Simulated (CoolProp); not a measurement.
The fluid at 370.7 K and 13.7 MPa flows at 5.4 m/s in a round tube of 4.6 mm bore and 45 µm roughness, fully developed (64/Re and Nu = 3.66 if laminar; Colebrook and Gnielinski if turbulent). The same conditions are run with several fluids, on thermodynamics alone (safety and materials aside).

The numbers come from the reference Helmholtz-energy equation of state of each fluid (CHF3 (R23): Penoncello 2003; R22: Kamei 1995; CF4 (R14): Platzer 1990; oxygen: Schmidt 1985; normal hydrogen: Leachman 2009) in CoolProp. The equations of Platzer and Polt are older, rougher fits.

| fluid | Reynolds number | Darcy friction factor | pressure drop (Pa/m) | heat-transfer coefficient (W/(m² K)) | mass flow (kg/h) |
|---|---|---|---|---|---|
| CHF3 (R23) | 359000 | 0.0378 | 63200 | 19300 | 170 |
| R22 | 312000 | 0.0378 | 118000 | 26100 | 319 |
| CF4 (R14) | 345000 | 0.0378 | 52300 | 10500 | 141 |
| oxygen | 129000 | 0.0381 | 17200 | 4440 | 45.9 |
| normal hydrogen | 19900 | 0.0405 | 1070 | 4030 | 2.71 |

Above 300 K oxygen's equation is extrapolated.

Transport values come from each fluid's own correlations; those of R22, CF4 (R14) are estimates that may be off by 10 % or more.
